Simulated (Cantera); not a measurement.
Silicon etching in halogen gases: Si + HBr

Feed: 1 mol Si, 7.1 mol HBr, at 1.00 bar.

These are equilibrium values from Cantera (NASA tables, ideal gas, pure condensed phases), not measurements of a reactor. Candidate condensed phases: Br2, Si; 19 gas species. The tables' values for SiBr3 are old estimates; treat these amounts as uncertain. Equilibrium is a limit: real reactors are often held back by kinetics, nucleation or transport.

From 725 °C to 1375 °C nothing is condensed. The main Si-bearing gas is SiBr4 throughout.

```
T (°C)  log p HBr  log p H2  log p SiBr4  log p SiBr2  log p SiBr3  log p Br  log p SiHBr3
------  ---------  --------  -----------  -----------  -----------  --------  ------------
725         -0.29     -0.48        -0.79        -6.25        -4.72     -5.48         -3.37
775         -0.29     -0.49        -0.79        -5.56        -4.29     -5.10         -3.20
825         -0.29     -0.49        -0.79        -4.93        -3.91     -4.76         -3.05
875         -0.29     -0.49        -0.79        -4.36        -3.56     -4.44         -2.91
925         -0.29     -0.49        -0.79        -3.84        -3.24     -4.15         -2.78
975         -0.29     -0.49        -0.80        -3.37        -2.95     -3.88         -2.66
1025        -0.29     -0.49        -0.80        -2.94        -2.68     -3.63         -2.57
1075        -0.29     -0.50        -0.81        -2.55        -2.45     -3.39         -2.48
1125        -0.28     -0.51        -0.83        -2.21        -2.24     -3.17         -2.42
1175        -0.27     -0.52        -0.86        -1.92        -2.07     -2.96         -2.39
1225        -0.26     -0.54        -0.91        -1.68        -1.94     -2.75         -2.38
1275        -0.25     -0.56        -0.97        -1.49        -1.84     -2.55         -2.41
1325        -0.23     -0.59        -1.05        -1.34        -1.77     -2.36         -2.46
1375        -0.22     -0.63        -1.15        -1.23        -1.73     -2.17         -2.53
```
log p: log10 of the partial pressure in bar; nothing condenses.
